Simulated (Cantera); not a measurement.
Charge: 1 mol NF3, 0.44 mol SO2, 1 mol H2, at 3225 K and 10.0 mbar.

Method: chemical equilibrium by Gibbs-energy minimisation in Cantera with the NASA 1993 tables (ideal gas, pure condensed phases). Equilibrium is a limit: real reactors are often held back by kinetics, nucleation or transport.

```
species    before     after
-------  --------  --------
HF          0.298     0.500
F           0.284     0.241
N2         0.0955     0.122
O           0.142   0.00722
H          0.0858  0.000121
SO2      0.000625    0.0764
S          0.0691   0.00166
O2        0.00374    0.0136
SO         0.0149    0.0255
SOF2        <1e-9  0.000879
SF3         <1e-9   5.60e-5
SF2       5.93e-8   0.00202
SO2F2       <1e-9   1.07e-5
SO3       2.65e-9   2.31e-5
H2F2      4.43e-9   1.74e-5
```
Gas species are given as mole fractions.

### Question
What was changed between the two runs?
(A) pressure from 10.0 mbar to 14.0 bar
(B) temperature from 3225 K to 2625 K
(C) SO2 from 0.44 to 0.047 mol
(D) H2 from 1 to 18 mol

### Answer
A, pressure from 10.0 mbar to 14.0 bar. The tables' values for SOF2, SF3 are old estimates; treat these amounts as uncertain
